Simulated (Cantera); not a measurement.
Charge: 1 mol Al, a varied amount of O2, 150 mol H2, at 0.133 bar.

Equilibrium computed with Cantera from the NASA thermochemical tables; the gas is ideal and each condensed phase is pure. Candidate condensed phases: Al, Al2O3, H2O; 19 gas species. Mutual solubility and eutectic melting of coexisting phases are not modelled. Rates play no part.

Task: What condenses at these points (T in °C, n(O2) in mol): (850, 0.69); (1075, 0.78); (1075, 0.69); (1375, 0.057); (1300, 0.33); (1075, 0.24)?

Result: 
| T (°C) | n(O2) in mol | condensed phases | Al condensed (%) |
|---|---|---|---|
| 850 | 0.69 | Al + Al2O3 | 100.0 |
| 1075 | 0.78 | Al2O3 | 100.0 |
| 1075 | 0.69 | Al + Al2O3 | 99.8 |
| 1375 | 0.057 | Al | 60.1 |
| 1300 | 0.33 | Al + Al2O3 | 85.3 |
| 1075 | 0.24 | Al + Al2O3 | 99.8 |
